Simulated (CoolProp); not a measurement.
The fluid at 371.34 K and 0.706 MPa is throttled through a valve to 0.264 MPa with no heat exchange. The same conditions are run with several fluids, on thermodynamics alone (safety and materials aside).

Computed with CoolProp (reference Helmholtz-energy equation of state of each fluid (acetone: Lemmon 2006; 1,2-dichloroethane: Thol 2015; octamethyltrisiloxane (MDM): Thol 2017; the fluoroketone C6F12O (FK-5-1-12): McLinden 2015; n-perfluorohexane: Gao 2022)).

| fluid | temperature change (K) | final phase | final density (kg/m³) |
|---|---|---|---|
| acetone | … | … | … |
| 1,2-dichloroethane | +0.1 | liquid | 1130 |
| octamethyltrisiloxane (MDM) | +0.1 | liquid | 739 |
| the fluoroketone C6F12O (FK-5-1-12) | -18.3 | two-phase, vapour fraction 0.276 | … |
| n-perfluorohexane | … | … | … |

Question: What belongs in the gaps?

Answer: 
- acetone, temperature change (K): -11.1
- acetone, final phase: two-phase, vapour fraction 0.056
- acetone, final density (kg/m³): 88.2
- the fluoroketone C6F12O (FK-5-1-12), final density (kg/m³): 111
- n-perfluorohexane, temperature change (K): -9.5
- n-perfluorohexane, final phase: two-phase, vapour fraction 0.148
- n-perfluorohexane, final density (kg/m³): 203
